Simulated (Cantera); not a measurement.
An isothermal, constant-pressure homogeneous reactor starts with C2H6 : O2 : N2 = 0.0062 : 0.0024 : 1 (molar parts), equivalence ratio 9.0, at 1198 K and 4.80 bar. Integrator tolerance rtol = 1e-08.

Cantera simulation using GRI-Mech 3.0 (53 species, 325 reactions); the numbers are that mechanism's predictions, not measurements. GRI-Mech 3.0 stops at C3 and has no aromatics, soot or wall deposition, so with more carbon than oxygen in the feed, carbon stays in small species such as C2H2 where larger ones or solid carbon would form.

**Question.** What does this change do: temperature 1198 to 1025 K?

**Answer.** 
```json
[
 {"quantity": "x(C2H6) at 1.00 s", "before": "9.38e-6 (gas-phase equilibrium 6.26e-7)", "after": "0.000530 (gas-phase equilibrium 2.06e-6)"},
 {"quantity": "x(O2) at 1.00 s", "before": "2.65e-7 (gas-phase equilibrium <1e-12)", "after": "3.29e-6 (gas-phase equilibrium <1e-12)"},
 {"quantity": "x(H2O2) at 1.00 s", "before": "1.06e-12 (gas-phase equilibrium <1e-12)", "after": "3.18e-10 (gas-phase equilibrium <1e-12)"},
 {"quantity": "x(NO) at 1.00 s", "before": "1.34e-10 (gas-phase equilibrium <1e-12)", "after": "2.37e-12 (gas-phase equilibrium <1e-12)"},
 {"quantity": "x(HCO) at 1.00 s", "before": "3.48e-12 (gas-phase equilibrium 1.43e-12)", "after": "7.93e-12 (gas-phase equilibrium <1e-12)"},
 {"quantity": "x(O) at 1.00 s", "before": "<1e-12 (gas-phase equilibrium <1e-12)", "after": "2.01e-12 (gas-phase equilibrium <1e-12)"},
 {"quantity": "x(H2) at 1.00 s", "before": "0.00813 (gas-phase equilibrium 0.0101)", "after": "0.00422 (gas-phase equilibrium 0.00461)"}
]
```
